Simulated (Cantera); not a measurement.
A perfectly stirred reactor is fed with 2.49 % C2H6, 1.91 % O2, 95.6 % N2, equivalence ratio 4.5, at 9.20 bar; it is held at 923 K, and followed from long to short residence time.

Cantera simulation using GRI-Mech 3.0 (53 species, 325 reactions); the numbers are that mechanism's predictions, not measurements. The temperature is held fixed by assumption; the heat of reaction is taken as removed at once.

x: mole fraction; the columns are a selection and need not sum to one.

```tsv
τ (s)	x C2H6	x O2	x HO2	x OH	x CO2	x N2O	x CH2O
6.9	0.00679	9.10e-5	1.71e-6	5.10e-10	0.00469	4.29e-9	0.000179
2.2	0.00727	…	…	…	…	…	…
0.68	0.00775	0.000323	7.26e-6	4.75e-9	0.00276	2.33e-9	0.000420
0.21	0.00824	0.000724	1.59e-5	1.50e-8	0.00199	1.83e-9	0.000513
0.067	0.0249	0.0191	…	<1e-12	<1e-12	1.92e-12	…
0.021	0.0249	0.0191	3.21e-8	<1e-12	<1e-12	<1e-12	8.54e-10
0.0065	0.0249	0.0191	1.02e-8	<1e-12	<1e-12	<1e-12	1.52e-10
0.0020	0.0249	0.0191	3.04e-9	<1e-12	<1e-12	<1e-12	3.41e-11
0.00064	0.0249	0.0191	8.71e-10	<1e-12	<1e-12	<1e-12	8.88e-12
```

### Question
What belongs in the gaps?

### Answer

- 2.2, x O2: 0.000166
- 2.2, x HO2: 3.47e-6
- 2.2, x OH: 1.53e-9
- 2.2, x CO2: 0.00368
- 2.2, x N2O: 3.14e-9
- 2.2, x CH2O: 0.000286
- 0.067, x HO2: 9.18e-8
- 0.067, x CH2O: 5.70e-9
